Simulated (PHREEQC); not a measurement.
Part of a PHREEQC output (ion-association model, phreeqc.dat) (species under 1e-09 mol/kgw left out):

```
Initial solution 1.

-----------------------------Solution composition------------------------------

	Elements           Molality       Moles

	Cl                1.600e-01   1.600e-01
	Na                1.100e-02   1.100e-02
	P                 1.100e-02   1.100e-02
	Si                1.600e-05   1.600e-05

----------------------------Description of solution----------------------------

                                       pH  =   0.918      Charge balance
                                       pe  =   4.000
    Specific Conductance (µS/cm,  25°C)  = 52357
                        Density (g/cm³)  =   1.00074
                               Volume (L)  =   1.00641
                        Activity of water  =   0.994
                 Ionic strength (mol/kgw)  =   1.608e-01
                       Mass of water (kg)  =   1.000e+00
                 Total alkalinity (eq/kg)  =  -1.600e-01
                       Temperature (°C)  =  25.00
                  Electrical balance (eq)  =  -8.263e-18
 Percent error, 100*(Cat-|An|)/(Cat+|An|)  =  -0.00
                               Iterations  =  12
                                  Total H  = 1.111945e+02
                                  Total O  = 5.555028e+01

----------------------------Distribution of species----------------------------

                                               Log       Log       Log    mole V
   Species          Molality    Activity  Molality  Activity     Gamma  cm³/mol

   H+              1.498e-01   1.208e-01    -0.825    -0.918    -0.094      0.00
   H2O             5.551e+01   9.944e-01     1.744    -0.002     0.000     18.07
Cl            1.600e-01
   Cl-             1.600e-01   1.171e-01    -0.796    -0.932    -0.136     18.42
Na            1.100e-02
   Na+             1.100e-02   8.347e-03    -1.959    -2.078    -0.120     -0.99
P             1.100e-02
   H3PO4           1.021e-02   1.060e-02    -1.991    -1.975     0.016     47.41
   H2PO4-          7.851e-04   5.962e-04    -3.105    -3.225    -0.120     33.74
Si            1.600e-05
   H4SiO4          1.600e-05   1.660e-05    -4.796    -4.780     0.016     52.08

------------------------------Saturation indices-------------------------------

  Phase               SI** log IAP   log K(298 K,   1 atm)

  Chalcedony       -1.22     -4.77   -3.55  SiO2
  H2(g)            -9.89    -12.99   -3.10  H2
  H2O(g)           -1.51     -0.00    1.50  H2O
  Halite           -4.58     -3.01    1.57  NaCl
  O2(g)           -63.52    -66.41   -2.89  O2
  Quartz           -0.79     -4.77   -3.98  SiO2
  SiO2(a)          -2.06     -4.77   -2.71  SiO2

**For a gas, SI = log10(fugacity). Fugacity = pressure * phi / 1 atm.
  For ideal gases, phi = 1.
```

Q: What share of the P does its main species hold, and what mean charge does dissolved P carry?

A: H3PO4 holds 93 % of the P; over all its species the charge per P is -0.07.

This is a speciation only: nothing precipitates in the calculation. Species that the database lacks are ignored. Rows of some solids may be left out of the saturation table. The pe isn't typed and stays at its default of 4, so the indices of metals, sulfur and redox gases mean little.
